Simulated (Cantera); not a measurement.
Input (Python, Cantera):

```python
import numpy as np
import cantera as ct

gas = ct.Solution("gri30.yaml")
gas.TPX = 1623, 440000, {'C2H4': 0.003, 'O2': 0.022, 'N2': 1}
reactor = ct.IdealGasConstPressureReactor(gas, energy="off", clone=False)
net = ct.ReactorNet([reactor])
net.rtol, net.atol = 1e-08, 1e-18
show = ['C2H4', 'O2', 'CH2', 'O', 'CH3', 'CH2CO']
times = np.geomspace(0.0007, 20, 12)

steps = ct.SolutionArray(gas, extra=["t"])
rows = []
print(f"{'t/s':>10s}{'T/K':>9s}{'P/Pa':>11s}" + "".join(f"{s:>11s}" for s in show))
for t in times:
    while net.time < t:
        t_next = net.step()
        steps.append(gas.state, t=t_next)
    rows.append([np.interp(t, steps.t, y) for y in (steps.T, steps.P, *steps(*show).X.T)])
    print(f"{t:10.3e}{rows[-1][0]:9.1f}{rows[-1][1]:11.4g}" + "".join(f"{x:11.3e}" for x in rows[-1][2:]))
rate = np.gradient(steps.T, steps.t)
print("integrator steps:", len(steps.t))
if steps.T.max() > steps.T[0] + 200:
    print(f"time of steepest temperature rise: {steps.t[rate.argmax()]:.4e} s")
gas.TPX = 1623, 440000, {'C2H4': 0.003, 'O2': 0.022, 'N2': 1}
gas.equilibrate("TP")
print(f"equilibrium (TP): T = {gas.T:.1f} K  " + "  ".join(f"{s} {gas[s].X[0]:.3e}" for s in show))
```

It prints:

```
       t/s      T/K       P/Pa       C2H4         O2        CH2          O        CH3      CH2CO
 7.000e-04   1623.0    4.4e+05 -6.693e-23  1.285e-02  8.485e-20  1.146e-04  2.250e-19  6.639e-21
 1.779e-03   1623.0    4.4e+05  7.242e-30  1.270e-02  2.447e-20  2.942e-05  4.879e-18  5.763e-23
 4.521e-03   1623.0    4.4e+05  4.895e-30  1.267e-02 -2.133e-20  7.035e-06 -2.915e-18 -4.799e-22
 1.149e-02   1623.0    4.4e+05 -7.771e-32  1.267e-02 -5.470e-22  2.017e-06 -7.666e-20  3.443e-24
 2.920e-02   1623.0    4.4e+05 -2.897e-31  1.268e-02 -5.191e-23  1.085e-06  8.758e-21  1.972e-25
 7.422e-02   1623.0    4.4e+05  1.790e-35  1.268e-02  7.604e-24  1.027e-06  6.561e-23  1.010e-25
 1.886e-01   1623.0    4.4e+05  5.834e-38  1.268e-02  5.287e-24  1.027e-06  4.577e-23  7.020e-26
 4.794e-01   1623.0    4.4e+05  2.446e-38  1.268e-02  2.107e-24  1.027e-06  1.824e-23  2.797e-26
 1.218e+00   1623.0    4.4e+05  1.896e-39  1.268e-02  1.636e-25  1.027e-06  1.416e-24  2.171e-27
 3.096e+00   1623.0    4.4e+05  2.892e-40  1.267e-02  2.334e-26  1.027e-06  2.021e-25  3.103e-28
 7.869e+00   1623.0    4.4e+05 -9.902e-41  1.267e-02 -8.285e-27  1.027e-06 -7.170e-26 -1.101e-28
 2.000e+01   1623.0    4.4e+05  1.754e-42  1.267e-02  1.308e-28  1.027e-06  1.149e-27  1.769e-30
integrator steps: 1797
equilibrium (TP): T = 1623.0 K  C2H4 4.584e-45  O2 1.239e-02  CH2 2.511e-30  O 1.015e-06  CH3 3.700e-29  CH2CO 3.722e-33
```

Detailed kinetics in Cantera: GRI-Mech 3.0 (53 species, 325 reactions). GRI-Mech 3.0 was tuned for natural gas; its chemistry of ethylene as a main component is partial and can be far from experiment.
